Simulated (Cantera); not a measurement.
An adiabatic, constant-pressure homogeneous reactor starts with 13.4 % C2H4, 18.2 % O2, 68.5 % N2, equivalence ratio 2.2, at 1550 K and 1.60 bar.

Cantera simulation using GRI-Mech 3.0 (53 species, 325 reactions); the numbers are that mechanism's predictions, not measurements. GRI-Mech 3.0 was tuned for natural gas; its chemistry of ethylene as a main component is partial and can be far from experiment.

Predict: time of steepest temperature rise; temperature at 0.300 s; equilibrium temperature; x(O2) at 0.300 s; x(OH) at 0.300 s; x(HO2) at 0.300 s.


- time of steepest temperature rise = 16.5 µs
- temperature at 0.300 s = 2729 K
- equilibrium temperature = 2729 K
- x(O2) at 0.300 s = 3.22e-5 (gas-phase equilibrium 3.22e-5)
- x(OH) at 0.300 s = 0.00218 (gas-phase equilibrium 0.00218)
- x(HO2) at 0.300 s = 3.02e-8 (gas-phase equilibrium 3.02e-8)
